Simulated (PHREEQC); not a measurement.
Part of a PHREEQC output (ion-association model, wateq4f.dat) (species under 1e-09 mol/kgw left out):

```
Initial solution 1.

-----------------------------Solution composition------------------------------

	Elements           Molality       Moles

	C(4)              4.300e-03   4.300e-03
	Na                4.300e-03   4.300e-03
	S(-2)             5.500e-03   5.500e-03

----------------------------Description of solution----------------------------

                                       pH  =   6.535      Charge balance
                                       pe  =   4.000
                        Activity of water  =   1.000
                 Ionic strength (mol/kgw)  =   4.295e-03
                       Mass of water (kg)  =   1.000e+00
                 Total alkalinity (eq/kg)  =   4.300e-03
                       Total CO2 (mol/kg)  =   4.300e-03
                       Temperature (°C)  =  25.00
                  Electrical balance (eq)  =   1.420e-14
 Percent error, 100*(Cat-|An|)/(Cat+|An|)  =   0.00
                               Iterations  =   8
                                  Total H  = 1.110245e+02
                                  Total O  = 5.551749e+01

----------------------------Distribution of species----------------------------

                                               Log       Log       Log    mole V
   Species          Molality    Activity  Molality  Activity     Gamma  cm³/mol

   H+              3.114e-07   2.919e-07    -6.507    -6.535    -0.028      0.00
   OH-             3.683e-08   3.428e-08    -7.434    -7.465    -0.031     (0)
   H2O             5.551e+01   9.998e-01     1.744    -0.000     0.000     18.07
C(4)          4.300e-03
   HCO3-           2.663e-03   2.486e-03    -2.575    -2.605    -0.030     (0)
   CO2             1.630e-03   1.632e-03    -2.788    -2.787     0.000     (0)
   NaHCO3          5.591e-06   5.597e-06    -5.252    -5.252     0.000     (0)
   CO3-2           5.262e-07   3.993e-07    -6.279    -6.399    -0.120     (0)
   NaCO3-          3.190e-08   2.977e-08    -7.496    -7.526    -0.030     (0)
Na            4.300e-03
   Na+             4.294e-03   4.004e-03    -2.367    -2.398    -0.030     (0)
   NaHCO3          5.591e-06   5.597e-06    -5.252    -5.252     0.000     (0)
   NaCO3-          3.190e-08   2.977e-08    -7.496    -7.526    -0.030     (0)
S(-2)         5.500e-03
   H2S             3.870e-03   3.874e-03    -2.412    -2.412     0.000     (0)
   HS-             1.630e-03   1.518e-03    -2.788    -2.819    -0.031     (0)

------------------------------Saturation indices-------------------------------

  Phase               SI** log IAP   log K(298 K,   1 atm)

  CO2(g)           -1.32     -2.79   -1.47  CO2
  H2(g)           -21.07    -24.22   -3.15  H2
  H2O(g)           -1.51     -0.00    1.51  H2O
  H2S(g)           -1.41     -2.41   -1.00  H2S
  Nahcolite        -4.45     -5.00   -0.55  NaHCO3
  Natron           -9.88    -11.19   -1.31  Na2CO3:10H2O
  O2(g)           -41.05    -43.94   -2.89  O2
  Sulfur           13.82     -1.20  -15.03  S
  Thermonatrite   -11.32    -11.19    0.12  Na2CO3:H2O
  Trona           -15.40    -16.20   -0.80  NaHCO3:Na2CO3:2H2O

**For a gas, SI = log10(fugacity). Fugacity = pressure * phi / 1 atm.
  For ideal gases, phi = 1.
```

What share of the C does its main species hold, and what mean charge does dissolved C carry?

HCO3- holds 62 % of the C; over all its species the charge per C is -0.62.

This is a speciation only: nothing precipitates in the calculation. Complexes and solids missing from the database can't appear. The polysulfide entries of wateq4f.dat were taken out for this run. Rows of some solids may be left out of the saturation table. The pe isn't typed and stays at its default of 4, so the indices of metals, sulfur and redox gases mean little.
